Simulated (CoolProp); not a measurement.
A single-stage vapour-compression cycle with isopentane: evaporating at 326.15 K (dew point), condensing at 396.15 K (bubble point), superheat 2 K, subcooling 5 K, compressor efficiency 0.8, no pressure losses. Each further row changes one setting.

Values from CoolProp's reference Helmholtz-energy equation of state, Lemmon 2006. It is a short technical equation, of lower accuracy than the large ones.

```csv
case,cooling COP,pressure ratio,discharge temperature (K),refrigerating effect (kJ/kg),volumetric capacity (kJ/m³)
as stated,2.29,5.13,396.2,154,989
evaporating temperature 331.15 K,2.63,4.45,396.2,162,1190
condensing temperature 391.15 K,2.64,4.66,391.2,169,1080
subcooling 10 K,2.51,5.13,396.2,169,1080
superheat 12 K,2.41,5.13,396.2,173,1070
compressor efficiency 0.7,2.01,5.13,396.2,154,989
```

The compression ends wet for: as stated; evaporating temperature 331.15 K; condensing temperature 391.15 K; subcooling 10 K; superheat 12 K; compressor efficiency 0.7.
